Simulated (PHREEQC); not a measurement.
PHREEQC input (ion-association model, phreeqc.dat):

```
SOLUTION 1
  temp 25
  units mol/kgw
  pH 7 charge
  F 0.08441
  K 0.00041
  Si 6.8e-06
  P 0.006
  C(4) 1 CO2(g) -3.4
END
```

Output (species under 1e-10 mol/kgw left out):

```
Initial solution 1.

-----------------------------Solution composition------------------------------

	Elements           Molality       Moles

	C(4)              1.351e-05   1.351e-05  Equilibrium with CO2(g)
	F                 8.441e-02   8.441e-02
	K                 4.100e-04   4.100e-04
	P                 6.000e-03   6.000e-03
	Si                6.800e-06   6.800e-06

----------------------------Description of solution----------------------------

                                       pH  =   2.036      Charge balance
                                       pe  =   4.000
    Specific Conductance (µS/cm,  25°C)  = 3700
                        Density (g/cm³)  =   0.99812
                               Volume (L)  =   1.00418
                        Activity of water  =   0.998
                 Ionic strength (mol/kgw)  =   1.051e-02
                       Mass of water (kg)  =   1.000e+00
                 Total alkalinity (eq/kg)  =  -9.000e-02
                       Total CO2 (mol/kg)  =   1.351e-05
                       Temperature (°C)  =  25.00
                  Electrical balance (eq)  =  -7.241e-17
 Percent error, 100*(Cat-|An|)/(Cat+|An|)  =  -0.00
                               Iterations  =  27
                                  Total H  = 1.111144e+02
                                  Total O  = 5.553024e+01

----------------------------Distribution of species----------------------------

                                               Log       Log       Log    mole V
   Species          Molality    Activity  Molality  Activity     Gamma  cm³/mol

   H+              1.010e-02   9.205e-03    -1.996    -2.036    -0.040      0.00
   H2O             5.551e+01   9.983e-01     1.744    -0.001     0.000     18.07
C(4)          1.351e-05
   CO2             1.351e-05   1.355e-05    -4.869    -4.868     0.001     34.43
   HCO3-           7.235e-10   6.535e-10    -9.141    -9.185    -0.044     24.77
F             8.441e-02
   HF              7.484e-02   7.502e-02    -1.126    -1.125     0.001     12.50
   F-              6.052e-03   5.434e-03    -2.218    -2.265    -0.047     -1.25
   HF2-            1.738e-03   1.564e-03    -2.760    -2.806    -0.046     22.13
   SiF6-2          6.800e-06   4.503e-06    -5.167    -5.347    -0.179     42.84
K             4.100e-04
   K+              4.100e-04   3.683e-04    -3.387    -3.434    -0.047      9.07
P             6.000e-03
   H3PO4           3.299e-03   3.307e-03    -2.482    -2.481     0.001     47.41
   H2PO4-          2.701e-03   2.440e-03    -2.568    -2.613    -0.044     33.29
   HPO4-2          2.485e-08   1.646e-08    -7.605    -7.784    -0.179      6.98
Si            6.800e-06
   SiF6-2          6.800e-06   4.503e-06    -5.167    -5.347    -0.179     42.84

------------------------------Saturation indices-------------------------------

  Phase               SI** log IAP   log K(298 K,   1 atm)

  Chalcedony      -10.24    -13.79   -3.55  SiO2
  CO2(g)           -3.40     -4.87   -1.47  CO2	 Pressure   0.0 atm, phi 1.000
  H2(g)           -12.12    -15.22   -3.10  H2
  H2O(g)           -1.50     -0.00    1.50  H2O
  O2(g)           -59.05    -61.94   -2.89  O2
  Quartz           -9.81    -13.79   -3.98  SiO2
  SiO2(a)         -11.08    -13.79   -2.71  SiO2

**For a gas, SI = log10(fugacity). Fugacity = pressure * phi / 1 atm.
  For ideal gases, phi = 1.
```

This is a speciation only: nothing precipitates in the calculation. SiF6-2 is the database's only silicon fluoride. Rows of some solids may be left out of the saturation table. The pe isn't typed and stays at its default of 4, so the indices of metals, sulfur and redox gases mean little. The printed conductance leaves out ions that have no diffusion coefficient in the database.
